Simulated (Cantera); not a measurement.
A perfectly stirred reactor is fed with C2H4 : O2 : N2 = 0.0027 : 0.0023 : 1 (molar parts), equivalence ratio 3.5, at 1700000 Pa; it is held at 1098 K, and followed from long to short residence time.

Detailed kinetics in Cantera: GRI-Mech 3.0 (53 species, 325 reactions). GRI-Mech 3.0 was tuned for natural gas; its chemistry of ethylene as a main component is partial and can be far from experiment. The pressure lies above the range GRI-Mech 3.0 was tuned for (to about 10 atm).

What does this change do: C2H4 0.0027 to 0.0089 parts?


```json
[
 {"quantity": "x(C2H4) at τ = 4.20 s", "before": "0.000647", "after": "0.00457"},
 {"quantity": "x(O2) at τ = 4.20 s", "before": "4.11e-5", "after": "1.41e-5"},
 {"quantity": "x(H2) at τ = 4.20 s", "before": "0.00144", "after": "0.00229"},
 {"quantity": "x(CH3) at τ = 4.20 s", "before": "1.95e-7", "after": "2.17e-7"},
 {"quantity": "x(CH2) at τ = 4.20 s", "before": "3.47e-11", "after": "4.07e-11"},
 {"quantity": "x(C2H4) at τ = 68.0 ms", "before": "0.00120", "after": "0.00598"},
 {"quantity": "x(O2) at τ = 68.0 ms", "before": "0.000350", "after": "0.000152"},
 {"quantity": "x(H2) at τ = 68.0 ms", "before": "0.000927", "after": "0.00168"},
 {"quantity": "x(CH3) at τ = 68.0 ms", "before": "9.84e-7", "after": "1.37e-6"},
 {"quantity": "x(CH2) at τ = 68.0 ms", "before": "4.94e-10", "after": "6.79e-10"}
]
```
GRI-Mech 3.0 stops at C3 and has no aromatics, soot or wall deposition, so with more carbon than oxygen in the feed, carbon stays in small species such as C2H2 where larger ones or solid carbon would form.

What does this change do: pressure from 1700000 Pa to 520000 Pa?


```json
[
 {"quantity": "x(C2H4) at τ = 4.20 s", "before": "0.000647", "after": "0.000582"},
 {"quantity": "x(O2) at τ = 4.20 s", "before": "4.11e-5", "after": "9.10e-5"},
 {"quantity": "x(H2) at τ = 4.20 s", "before": "0.00144", "after": "0.00181"},
 {"quantity": "x(CH3) at τ = 4.20 s", "before": "1.95e-7", "after": "3.98e-7"},
 {"quantity": "x(CH2) at τ = 4.20 s", "before": "3.47e-11", "after": "1.62e-10"},
 {"quantity": "x(C2H4) at τ = 68.0 ms", "before": "0.00120", "after": "0.00134"},
 {"quantity": "x(O2) at τ = 68.0 ms", "before": "0.000350", "after": "0.000697"},
 {"quantity": "x(H2) at τ = 68.0 ms", "before": "0.000927", "after": "0.000945"},
 {"quantity": "x(CH3) at τ = 68.0 ms", "before": "9.84e-7", "after": "2.11e-6"},
 {"quantity": "x(CH2) at τ = 68.0 ms", "before": "4.94e-10", "after": "1.45e-9"}
]
```
